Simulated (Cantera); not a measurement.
Charge: 1 mol SiF4, 0.074 mol C3H8, a varied amount of H2, at 0.690 bar.

Cantera equilibrium calculation (NASA polynomials, part measured and part estimated; ideal gas, pure solids and liquids). Candidate condensed phases: C, C6H6, C7H8, C8H18, Si, SiC; 113 gas species. The tables' values for SiF2, SiF3 are old estimates. Rates play no part.

Q: What condenses at these points (T in K, n(H2) in mol): (2023, 160); (2023, 6); (2173, 6); (2323, 2.7); (2373, 360); (1873, 46); (1973, 6)?

A: 
```
T (K)  n(H2) in mol  condensed phases  Si condensed (%)
-----  ------------  ----------------  ----------------
2023            160               SiC              19.4
2023              6                 C               0.0
2173              6                 C               0.0
2323            2.7                 C               0.0
2373            360          gas only               0.0
1873             46           C + SiC              12.7
1973              6                 C               0.0
```
